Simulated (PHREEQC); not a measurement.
PHREEQC input (ion-association model, phreeqc.dat):

```
SOLUTION 1
  temp 25
  units mol/kgw
  pH 7 charge
  P 0.65
  Na 0.6545
  F 0.009
END
```

Output (species under 1e-08 mol/kgw left out):

```
Initial solution 1.

-----------------------------Solution composition------------------------------

	Elements           Molality       Moles

	F                 9.000e-03   9.000e-03
	Na                6.545e-01   6.545e-01
	P                 6.500e-01   6.500e-01

----------------------------Description of solution----------------------------

                                       pH  =   4.000      Charge balance
                                       pe  =   4.000
    Specific Conductance (µS/cm,  25°C)  = 36571
                        Density (g/cm³)  =   1.05173
                               Volume (L)  =   1.02523
                        Activity of water  =   0.978
                 Ionic strength (mol/kgw)  =   6.546e-01
                       Mass of water (kg)  =   1.000e+00
                 Total alkalinity (eq/kg)  =  -4.500e-03
                       Temperature (°C)  =  25.00
                  Electrical balance (eq)  =  -1.607e-10
 Percent error, 100*(Cat-|An|)/(Cat+|An|)  =  -0.00
                               Iterations  =  10
                                  Total H  = 1.123169e+02
                                  Total O  = 5.810622e+01

----------------------------Distribution of species----------------------------

                                               Log       Log       Log    mole V
   Species          Molality    Activity  Molality  Activity     Gamma  cm³/mol

   H+              1.325e-04   1.001e-04    -3.878    -4.000    -0.122      0.00
   H2O             5.551e+01   9.777e-01     1.744    -0.010     0.000     18.07
F             9.000e-03
   F-              7.348e-03   4.491e-03    -2.134    -2.348    -0.214     -0.59
   NaF             1.041e-03   1.211e-03    -2.982    -2.917     0.065      7.26
   HF              5.800e-04   6.743e-04    -3.237    -3.171     0.065     12.50
   HF2-            1.560e-05   1.162e-05    -4.807    -4.935    -0.128     22.79
Na            6.545e-01
   Na+             6.531e-01   4.685e-01    -0.185    -0.329    -0.144     -0.52
   NaF             1.041e-03   1.211e-03    -2.982    -2.917     0.065      7.26
   NaHPO4-         3.641e-04   2.465e-04    -3.439    -3.608    -0.169     80.03
P             6.500e-01
   H2PO4-          6.427e-01   4.351e-01    -0.192    -0.361    -0.169     34.68
   H3PO4           5.516e-03   6.413e-03    -2.258    -2.193     0.065     47.41
   HPO4-2          1.380e-03   2.698e-04    -2.860    -3.569    -0.709      9.64
   NaHPO4-         3.641e-04   2.465e-04    -3.439    -3.608    -0.169     80.03

------------------------------Saturation indices-------------------------------

  Phase               SI** log IAP   log K(298 K,   1 atm)

  H2(g)           -16.05    -19.15   -3.10  H2
  H2O(g)           -1.51     -0.01    1.50  H2O
  O2(g)           -51.21    -54.10   -2.89  O2

**For a gas, SI = log10(fugacity). Fugacity = pressure * phi / 1 atm.
  For ideal gases, phi = 1.
```

Precipitation was switched off in this run. Rows of some solids may be left out of the saturation table. The pe isn't typed and stays at its default of 4, so the indices of metals, sulfur and redox gases mean little.
